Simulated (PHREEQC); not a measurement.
Dissolve 0.066 mol CuCl2, 0.0004 mol H2SO4 and 0.14 mol FeCl3 per kg of water at 40 °C. Closed to the air; pH follows from the charge balance.

Equilibrium calculation in PHREEQC: ion-association model, wateq4f.dat.

### Question
Give the saturation index SI = log(IAP/K) of Goethite (FeOOH), Chalcanthite (CuSO4:5H2O), before anything precipitates. Which could form?

### Answer
Goethite +4.21; Chalcanthite -4.50. Supersaturated: Goethite. (pH 1.86.)

Constants without temperature data keep their 25 °C values here.
